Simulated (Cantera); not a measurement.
Mixture: C₂H₄ : O₂ : N₂ = 1 : 3.61 : 15.9 (molar parts), at 3900000 Pa, adiabatic and at constant pressure. Ignition delay is the time to a rise of 400 K.

Cantera simulation using GRI-Mech 3.0 (53 species, 325 reactions); the numbers are that mechanism's predictions, not measurements. GRI-Mech 3.0 was tuned for natural gas; its chemistry of ethylene as a main component is partial and can be far from experiment. The pressure lies above the range GRI-Mech 3.0 was tuned for (to about 10 atm).

### Question
What does this change do: N2 15.9 to 34 parts?

### Answer
```
quantity                                                before       after
--------------------------------------------------  ----------  ----------
delay at 1125 K                                        3.94 ms     7.38 ms
delay at 1225 K                                       0.661 ms    0.973 ms
delay at 1325 K                                        98.7 µs    0.135 ms
delay at 1425 K                                        17.7 µs     23.7 µs
apparent activation energy between 1375 and 1475 K  270 kJ/mol  270 kJ/mol
```
